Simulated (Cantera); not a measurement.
Charge: 1 mol Si, 1.2 mol NH3, 15 mol CO, held at 10000 Pa.

These are equilibrium values from Cantera (NASA tables, ideal gas, pure condensed phases), not measurements of a reactor. Candidate condensed phases: C, C6H6, C7H8, C8H18, H2O, Si, SiC, SiO2, Si2N2O, Si3N4; 151 gas species. Kinetics and transport are ignored. All values below are at 1527 °C.

Base state: CO 0.833, H2 0.103, N2 0.0344, SiO 0.0288, H 0.000364, HCN 0.000147, CO2 1.29e-5 (mole fractions); condensed: SiC(s).

Q: What changes in the equilibrium state with this change: NH3 from 1.2 to 12 mol?

A: 
| species | before | after |
|---|---|---|
| H2 | 0.103 | 0.461 |
| CO | 0.833 | 0.371 |
| N2 | 0.0344 | 0.153 |
| SiO | 0.0288 | 0.0132 |
| CO2 | 1.29e-5 | 2.60e-6 |
| HCN | 0.000147 | 0.000646 |
| SiC(s), mol | 0.499 | 0.487 |
